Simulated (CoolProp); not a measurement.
A single-stage vapour-compression cycle with R1123: evaporating at 228.15 K (dew point), condensing at 259.15 K (bubble point), superheat 5 K, subcooling 2 K, compressor efficiency 0.7, no pressure losses. Each further row changes one setting.

The numbers come from the reference Helmholtz-energy equation of state, Akasaka 2020 in CoolProp.

```csv
case,cooling COP,pressure ratio,discharge temperature (K),refrigerating effect (kJ/kg),volumetric capacity (kJ/m³)
as stated,4.49,3.22,289.9,178,1750
evaporating temperature 233.15 K,5.59,?,284.9,?,2170
condensing temperature 254.15 K,?,?,281.6,185,1820
subcooling 7 K,4.67,3.22,289.9,185,1820
superheat 15 K,4.46,3.22,300.6,186,1730
compressor efficiency 0.6,?,3.22,?,178,1750
```

**Question.** Some entries are withheld; supply them.

**Answer.** 
- evaporating temperature 233.15 K, pressure ratio: 2.60
- evaporating temperature 233.15 K, refrigerating effect (kJ/kg): 181
- condensing temperature 254.15 K, cooling COP: 5.49
- condensing temperature 254.15 K, pressure ratio: 2.72
- compressor efficiency 0.6, cooling COP: 3.85
- compressor efficiency 0.6, discharge temperature (K): 297.1
